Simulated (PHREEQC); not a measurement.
Part of a PHREEQC output (ion-association model, phreeqc.dat) (species under 1e-09 mol/kgw left out):

```
Initial solution 1.

-----------------------------Solution composition------------------------------

	Elements           Molality       Moles

	Al                3.700e-05   3.700e-05
	C(4)              9.300e-04   9.300e-04
	K                 1.860e-03   1.860e-03
	Na                5.404e-02   5.404e-02

----------------------------Description of solution----------------------------

                                       pH  =  12.803      Charge balance
                                       pe  =   4.000
    Specific Conductance (µS/cm,  20°C)  = 10462
                        Density (g/cm³)  =   1.00078
                               Volume (L)  =   1.00151
                        Activity of water  =   0.998
                 Ionic strength (mol/kgw)  =   5.634e-02
                       Mass of water (kg)  =   1.000e+00
                 Total alkalinity (eq/kg)  =   5.601e-02
                       Total CO2 (mol/kg)  =   9.300e-04
                       Temperature (°C)  =  20.00
                  Electrical balance (eq)  =  -1.183e-13
 Percent error, 100*(Cat-|An|)/(Cat+|An|)  =  -0.00
                               Iterations  =  13
                                  Total H  = 1.110666e+02
                                  Total O  = 5.556316e+01

----------------------------Distribution of species----------------------------

                                               Log       Log       Log    mole V
   Species          Molality    Activity  Molality  Activity     Gamma  cm³/mol

   OH-             5.400e-02   4.346e-02    -1.268    -1.362    -0.094     -4.08
   H2O             5.551e+01   9.981e-01     1.744    -0.001     0.000     18.05
Al            3.700e-05
   Al(OH)4-        3.700e-05   3.015e-05    -4.432    -4.521    -0.089     (0)
C(4)          9.300e-04
   CO3-2           6.841e-04   3.140e-04    -3.165    -3.503    -0.338     -4.96
   NaCO3-          2.445e-04   1.994e-04    -3.612    -3.700    -0.088     -1.10
   HCO3-           1.424e-06   1.172e-06    -5.846    -5.931    -0.085     24.60
   NaHCO3          2.952e-08   2.991e-08    -7.530    -7.524     0.006      1.80
K             1.860e-03
   K+              1.860e-03   1.500e-03    -2.730    -2.824    -0.094      9.00
Na            5.404e-02
   Na+             5.379e-02   4.408e-02    -1.269    -1.356    -0.087     -1.47
   NaCO3-          2.445e-04   1.994e-04    -3.612    -3.700    -0.088     -1.10
   NaHCO3          2.952e-08   2.991e-08    -7.530    -7.524     0.006      1.80

------------------------------Saturation indices-------------------------------

  Phase               SI** log IAP   log K(293 K,   1 atm)

  Al(OH)3(a)       -5.26      5.87   11.13  Al(OH)3
  CO2(g)          -10.94    -12.35   -1.41  CO2
  Gibbsite         -2.52      5.87    8.40  Al(OH)3
  H2(g)           -33.65    -36.73   -3.09  H2
  H2O(g)           -1.63     -0.00    1.63  H2O
  O2(g)           -17.70    -20.55   -2.85  O2

**For a gas, SI = log10(fugacity). Fugacity = pressure * phi / 1 atm.
  For ideal gases, phi = 1.
```

Q: What share of the C does its main species hold, and what mean charge does dissolved C carry?

A: CO3-2 holds 74 % of the C; over all its species the charge per C is -1.74.

No solid was allowed to form. Complexes and solids missing from the database can't appear. Rows of some solids may be left out of the saturation table. The pe isn't typed and stays at its default of 4, so the indices of metals, sulfur and redox gases mean little.
